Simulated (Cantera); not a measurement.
Input: 1 mol Fe2O3, a varied amount of SO2, 0.36 mol CO2, equilibrated at 0.0380 bar.

Method: chemical equilibrium by Gibbs-energy minimisation in Cantera with the NASA 1993 tables (ideal gas, pure condensed phases). Candidate condensed phases: C, Fe, Fe(CO)5, FeO, FeS, FeSO4, FeS2, Fe2O3, Fe2(SO4)3, Fe3O4, S; 25 gas species. Mutual solubility and eutectic melting of coexisting phases are not modelled. The numbers say what is thermodynamically allowed, not how fast it happens.

**Question.** What condenses at these points (T in K, n(SO2) in mol): (1100, 1.7); (1000, 0.63); (1225, 0.97); (1150, 0.29); (1150, 0.8)?

**Answer.** 
```
T (K)  n(SO2) in mol  condensed phases  Fe condensed (%)
-----  -------------  ----------------  ----------------
1100             1.7     Fe2O3 + Fe3O4             100.0
1000            0.63             Fe2O3             100.0
1225            0.97     Fe2O3 + Fe3O4             100.0
1150            0.29             Fe2O3             100.0
1150             0.8     Fe2O3 + Fe3O4             100.0
```
